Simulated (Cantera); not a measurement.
Source: NASA polynomial tables (part measured, part estimated), evaluated in Cantera. Values are per mole of reaction as written; species without (g) are pure solids or liquids, kept so even where they would boil at 1 bar.

Question: Between 375 and 1175 K, where is each reaction favourable under standard conditions?
- 2 K2CO3 ⇌ 2 CO2(g) + O2(g) + 4 K

Answer: 
- 2 K2CO3 ⇌ 2 CO2(g) + O2(g) + 4 K: ΔG° is 1295 kJ at 375 K and 837 kJ at 1175 K; it stays positive (K < 1). ΔH° is 1404 kJ and ΔS° 483 J/K at 1175 K.
